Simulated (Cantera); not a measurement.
Standard-state values (1 bar) from the NASA 1993 polynomials, evaluated with Cantera. Values are per mole of reaction as written; species without (g) are pure solids or liquids, kept so even where they would boil at 1 bar.

4 Li₃N + 3 O₂(g) ⇌ 6 Li₂O + 4 N(g), with ΔH° = -1043.3 kJ and ΔS° = -25.1 J/K at 300 K.

**Question.** How far is the shortcut ΔG° ≈ ΔH°(300 K) − T·ΔS°(300 K) from the full temperature-dependent value at 450, 500, 550, 600, 650, 700, 750, 800 K?

**Answer.** 
```csv
T (K),shortcut (kJ),full (kJ),difference (kJ),difference in log10 K
450,-1032.0,-1032.7,0.8,-0.09
500,-1030.7,-1032.0,1.3,-0.14
550,-1029.5,-1031.4,2.0,-0.19
600,-1028.2,-1030.9,2.7,-0.24
650,-1026.9,-1030.4,3.4,-0.28
700,-1025.7,-1029.8,4.2,-0.31
750,-1024.4,-1029.3,4.8,-0.34
800,-1023.2,-1028.6,5.5,-0.36
```
The shortcut ignores the heat-capacity change of the reaction.
